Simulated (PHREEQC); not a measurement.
Solution (25 °C): 0.17 mol Pb(NO3)2 and 0.0098 mol Al2(SO4)3 per kg of water. It is in equilibrium with CO2 at log p = -3.4 (atm). Otherwise closed; pH follows from the charge balance.

All values are PHREEQC results (ion-association model, wateq4f.dat), not measurements.

Each row changes one thing in this solution. No solid was allowed to form.

```
case                                                  pH  ionic strength (mol/kgw)  NO3- (mol/kgw)  HCO3- (mol/kgw)
--------------------------------------------------  ----  ------------------------  --------------  ---------------
as made                                             3.73                     0.398           0.264          4.52e-8
Pb(NO3)2 replaced by Sr(NO3)2 at the same molality  3.78                     0.558           0.340          5.25e-8
temperature from 25 to 15 °C                        3.84                     0.398           0.264          6.75e-8
Al2(SO4)3 left out                                  4.19                     0.344           0.257          1.31e-7
Pb(NO3)2 from 0.17 to 0.017 mol/kgw                 3.88                    0.0829          0.0323          5.74e-8
diluted 100-fold with water                         4.46                   0.00587         0.00334          1.88e-7
diluted 5-fold with water                           3.99                    0.0968          0.0604          7.45e-8
temperature from 25 to 90 °C                        3.06                     0.409           0.270          3.23e-9
```

Some of these states are supersaturated (in Anglesite, Larnakite, Celestite, for instance). At this temperature some constants are extrapolated from 25 °C, and those without enthalpy data are left unchanged.
